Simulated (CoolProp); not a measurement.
A single-stage vapour-compression cycle with the fluid: evaporating at 202.15 K (dew point), condensing at 260.15 K (bubble point), superheat 8 K, subcooling 5 K, compressor efficiency 0.7, no pressure losses. The same conditions are run with several fluids, on thermodynamics alone (safety and materials aside).

Values from CoolProp's reference Helmholtz-energy equation of state of each fluid (R143a: Lemmon and Jacobsen 2000; hydrogen sulfide: Lemmon 2006; ethylene: Smukala 2000; CHF3 (R23): Penoncello 2003; R22: Kamei 1995; propane: Lemmon 2009).

```csv
fluid,cooling COP,pressure ratio,discharge temperature (K),refrigerating effect (kJ/kg),volumetric capacity (kJ/m³)
R143a,1.96,14.4,320.8,177,___
hydrogen sulfide,1.85,12.1,456.7,460,519
ethylene,1.65,6.07,___,___,2530
CHF3 (R23),___,___,349.8,164,1270
R22,1.96,16.6,___,198,___
propane,2.00,13.6,___,346,203
```

Some entries are withheld; supply them.


- R143a, volumetric capacity (kJ/m³): 245
- ethylene, discharge temperature (K): 344.8
- ethylene, refrigerating effect (kJ/kg): 289
- CHF3 (R23), cooling COP: 1.79
- CHF3 (R23), pressure ratio: 9.38
- R22, discharge temperature (K): 371.7
- R22, volumetric capacity (kJ/m³): 190
- propane, discharge temperature (K): 326.3
